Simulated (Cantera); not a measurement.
What does this Cantera script print?

```python
import numpy as np
import cantera as ct

gas_names = """
    NO NH3 OH H2 N2O H2O
""".split()
cond_names = """
    ZrO2(a) ZrO2(b) ZrO2(L) ZrN(s) ZrN(L) Zr(a) Zr(b) Zr(L)
""".split()


# ... load() reads the species with a 1 bar reference pressure and builds the phases ...
species = {s.name: s for s in load("nasa_gas.yaml", gas_names) + load("nasa_condensed.yaml", cond_names)}
# Each term lists the table entries of one substance; the one whose range holds T is used.
reactions = {
    'NO(g) + 3 NH3(g) + 4 ZrO2 = 9 OH(g) + 4 ZrN':
        [(-1, ['NO']), (-3, ['NH3']), (-4, ['ZrO2(a)', 'ZrO2(b)', 'ZrO2(L)']), (9, ['OH']), (4, ['ZrN(s)', 'ZrN(L)'])],
    'H2(g) + N2O(g) + 2 Zr = 2 ZrN + H2O(g)':
        [(-1, ['H2']), (-1, ['N2O']), (-2, ['Zr(a)', 'Zr(b)', 'Zr(L)']), (2, ['ZrN(s)', 'ZrN(L)']), (1, ['H2O'])],
}


def pick(names, T):
    return next(species[n] for n in names if species[n].thermo.min_temp <= T <= species[n].thermo.max_temp)


results = []
for label, terms in reactions.items():
    print(label)
    print("     T/K   dH/kJ  dS/(J/K)   dG/kJ   log10 K")
    for T in [598, 748, 898, 1048, 1198]:
        used = [(nu, pick(names, T)) for nu, names in terms]
        dH = sum(nu * s.thermo.h(T) for nu, s in used) / 1e6
        dS = sum(nu * s.thermo.s(T) for nu, s in used) / 1e3
        dG = dH - T * dS / 1e3
        logK = -dG * 1e6 / (ct.gas_constant * T * np.log(10))
        results.append((label, T, dH, dS, dG, logK, [s.name for _, s in used]))
        print(f"{T:8g} {dH:8.1f} {dS:8.1f} {dG:8.1f} {logK:8.2f}")
```

Result:

```
NO(g) + 3 NH3(g) + 4 ZrO2 = 9 OH(g) + 4 ZrN
     T/K   dH/kJ  dS/(J/K)   dG/kJ   log10 K
     598   3340.5    846.5   2834.3  -247.57
     748   3341.3    847.8   2707.2  -189.05
     898   3340.1    846.2   2580.1  -150.08
    1048   3337.4    843.5   2453.4  -122.28
    1198   3334.0    840.5   2327.1  -101.46
H2(g) + N2O(g) + 2 Zr = 2 ZrN + H2O(g)
     T/K   dH/kJ  dS/(J/K)   dG/kJ   log10 K
     598  -1053.9   -162.0   -957.1    83.60
     748  -1053.7   -161.6   -932.8    65.14
     898  -1053.6   -161.6   -908.5    52.85
    1048  -1053.8   -161.7   -884.3    44.07
    1198  -1061.5   -168.5   -859.6    37.48
```

Source: NASA polynomial tables (part measured, part estimated), evaluated in Cantera. ZrN: taken at fixed stoichiometry. Condensed species are held in their standard states even where they would react or evaporate.
